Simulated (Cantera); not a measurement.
# Thermodynamics of silicon oxide and oxynitride deposition, feed TEOS + H2O + H2 + O2

A closed system holds: 1 mol TEOS, 0.56 mol H2O, 5 mol H2, 2.3 mol O2.

Method: chemical equilibrium by Gibbs-energy minimisation in Cantera with the NASA 1993 tables (ideal gas, pure condensed phases). Candidate condensed phases: C, C6H6, C7H8, C8H18, H2O, Si, SiC, SiO2; 123 gas species. The feed counts by its element totals alone. Mutual solubility and eutectic melting of coexisting phases are not modelled. The tables hold silica as quartz up to 1696 K and as liquid above; real silica turns to tridymite and cristobalite and melts near 1996 K. Gases not in the tables: Si(OH)4. The numbers say what is thermodynamically allowed, not how fast it happens.

Map the stable condensed phases over T = 1223, 1273, 1323, 1373, 1423, 1473, 1523, 1573, 1623, 1673, 1723, 1773, 1823 K and P in Pa = 5, 21, 85, 350, 1400, 5900, 24000, 100000.


```
T in K \ P in Pa
              5     21     85    350   1400   5900  24000 100000
   1823       A      A      A      A      B      B      B      C
   1773       A      A      A      B      B      B      B      C
   1723       A      A      A      B      B      B      C      C
   1673       A      A      B      B      B      B      C      D
   1623       A      B      B      B      B      C      C      D
   1573       B      B      B      B      C      C      D      D
   1523       B      B      B      B      C      C      D      D
   1473       B      B      B      C      C      D      D      D
   1423       B      B      C      C      C      D      D      D
   1373       B      B      C      C      D      D      D      D
   1323       B      C      C      D      D      D      D      D
   1273       C      C      C      D      D      D      D      D
   1223       C      C      D      D      D      D      D      D
```
A: gas only; B: SiO2; C: SiC + SiO2; D: C + SiO2.
